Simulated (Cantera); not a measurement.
## Cu2O + C + N2 + CO (carbothermic reduction)

Input: 1 mol Cu2O, 0.78 mol C, 10 mol N2, 1.2 mol CO, at 2.20 mbar.

Equilibrium computed with Cantera from the NASA thermochemical tables; the gas is ideal and each condensed phase is pure. Candidate condensed phases: C, Cu, CuO, Cu2O; 27 gas species. Rates play no part.

At 1348 K the condensed part is Cu(s). From 1498 K to 1648 K the condensed part is Cu(l). From 1798 K to 2548 K nothing is condensed. The main Cu-bearing gas is Cu throughout.

```csv
T (K),x N2,x CO,x Cu,x CO2,n Cu(s),n Cu(l)
1348,0.835,0.147,0.000213,0.0184,2.00,0
1498,0.832,0.146,0.00361,0.0183,0,1.96
1648,0.805,0.142,0.0359,0.0177,0,1.55
1798,0.715,0.126,0.143,0.0157,0,0
1948,0.715,0.126,0.143,0.0157,0,0
2098,0.715,0.126,0.143,0.0152,0,0
2248,0.714,0.128,0.143,0.0131,0,0
2398,0.710,0.133,0.142,0.00808,0,0
2548,0.707,0.137,0.141,0.00337,0,0
```
x: gas mole fraction; n: condensed amount in mol.
